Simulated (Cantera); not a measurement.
Feed: 1 mol TiCl₄, 0.95 mol NH₃, 3.2 mol O₂, at 1075 °C and 0.900 Torr.

Equilibrium computed with Cantera from the NASA thermochemical tables; the gas is ideal and each condensed phase is pure. Candidate condensed phases: H₂O, NH₄Cl, Ti, TiCl₂, TiCl₃, TiCl₄, TiN, TiO, TiO₂, Ti₂O₃, Ti₃O₅, Ti₄O₇; 38 gas species. Rates play no part.

Base state: HCl 0.433, O₂ 0.339, Cl 0.108, N₂ 0.0737, Cl₂ 0.0402, H₂O 0.00504, NO 0.000208, ClO 6.67e-5 (mole fractions); condensed: TiO₂(rutile).

Q: What changes in the equilibrium state with this change: TiCl₄ replaced by Ti(OiPr)₄?

A: 
```csv
species,before,after
H₂,4.94e-8,0.586
CO,0,0.395
N₂,0.0737,0.0180
HCl,0.433,0
O₂,0.339,<1e-9
Cl,0.108,0
Cl₂,0.0402,0
NO,0.000208,<1e-9
ClO,6.67e-5,0
HCN,0,3.29e-5
OH,2.44e-5,<1e-9
"TiO₂(rutile), mol",1.000,0
"C(graphite), mol",0,0.599
"TiC(s), mol",0,1.00
```
The feed counts by its element totals alone. TiC: taken at fixed stoichiometry. Further candidate phases: C, C₆H₆, C₇H₈, C₈H₁₈, TiC.

Q: What changes in the equilibrium state with this change: temperature from 1075 °C to 777 °C?

A: 
```csv
species,before,after
HCl,0.433,0.448
O₂,0.339,0.356
Cl₂,0.0402,0.101
Cl,0.108,0.00726
N₂,0.0737,0.0780
OH,2.44e-5,5.64e-7
NO,0.000208,2.16e-5
ClO,6.67e-5,8.20e-6
H₂O,0.00504,0.00994
"TiO₂(rutile), mol",1.000,1.00
```
Condensed phases not in the tables: TiOCl.
